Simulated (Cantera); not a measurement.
An adiabatic, constant-volume homogeneous reactor starts with CH4 : O2 : N2 = 1 : 4.44 : 16.7 (molar parts), equivalence ratio 0.45, at 1425 K and 825 Torr. Integrator tolerance rtol = 1e-08.

Computed with Cantera and GRI-Mech 3.0 (53 species, 325 reactions).

Question: What does this change do: pressure from 825 Torr to 413 Torr?

Answer: 
```csv
quantity,before,after
time of steepest temperature rise,1.68 ms,2.90 ms
temperature at 0.100 s,2474 K,2454 K
equilibrium temperature,2474 K,2454 K
x(CH4) at 0.100 s,<1e-12 (gas-phase equilibrium <1e-12),<1e-12 (gas-phase equilibrium <1e-12)
x(O2) at 0.100 s,0.101 (gas-phase equilibrium 0.101),0.101 (gas-phase equilibrium 0.101)
x(H2O2) at 0.100 s,2.47e-7 (gas-phase equilibrium 2.47e-7),1.64e-7 (gas-phase equilibrium 1.64e-7)
x(CH2CO) at 0.100 s,<1e-12 (gas-phase equilibrium <1e-12),<1e-12 (gas-phase equilibrium <1e-12)
x(NO) at 0.100 s,0.0148 (gas-phase equilibrium 0.0148),0.0142 (gas-phase equilibrium 0.0143)
```

Question: What does this change do: pressure from 825 Torr to 12000 Torr?

Answer: 
```
quantity                                                            before                                    after
---------------------------------  ---------------------------------------  ---------------------------------------
time of steepest temperature rise                                  1.68 ms                                 0.180 ms
temperature at 0.100 s                                              2474 K                                   2529 K
equilibrium temperature                                             2474 K                                   2529 K
x(CH4) at 0.100 s                    <1e-12 (gas-phase equilibrium <1e-12)    <1e-12 (gas-phase equilibrium <1e-12)
x(O2) at 0.100 s                       0.101 (gas-phase equilibrium 0.101)      0.101 (gas-phase equilibrium 0.101)
x(H2O2) at 0.100 s                 2.47e-7 (gas-phase equilibrium 2.47e-7)  1.10e-6 (gas-phase equilibrium 1.10e-6)
x(CH2CO) at 0.100 s                  <1e-12 (gas-phase equilibrium <1e-12)    <1e-12 (gas-phase equilibrium <1e-12)
x(NO) at 0.100 s                     0.0148 (gas-phase equilibrium 0.0148)    0.0163 (gas-phase equilibrium 0.0163)
```
The pressure lies above the range GRI-Mech 3.0 was tuned for (to about 10 atm).

Question: What does this change do: pressure from 825 Torr to 248 Torr?

Answer: 
| quantity | before | after |
|---|---|---|
| time of steepest temperature rise | 1.68 ms | 4.37 ms |
| temperature at 0.100 s | 2474 K | 2437 K |
| equilibrium temperature | 2474 K | 2436 K |
| x(CH4) at 0.100 s | <1e-12 (gas-phase equilibrium <1e-12) | <1e-12 (gas-phase equilibrium <1e-12) |
| x(O2) at 0.100 s | 0.101 (gas-phase equilibrium 0.101) | 0.101 (gas-phase equilibrium 0.101) |
| x(H2O2) at 0.100 s | 2.47e-7 (gas-phase equilibrium 2.47e-7) | 1.21e-7 (gas-phase equilibrium 1.21e-7) |
| x(CH2CO) at 0.100 s | <1e-12 (gas-phase equilibrium <1e-12) | <1e-12 (gas-phase equilibrium <1e-12) |
| x(NO) at 0.100 s | 0.0148 (gas-phase equilibrium 0.0148) | 0.0136 (gas-phase equilibrium 0.0138) |
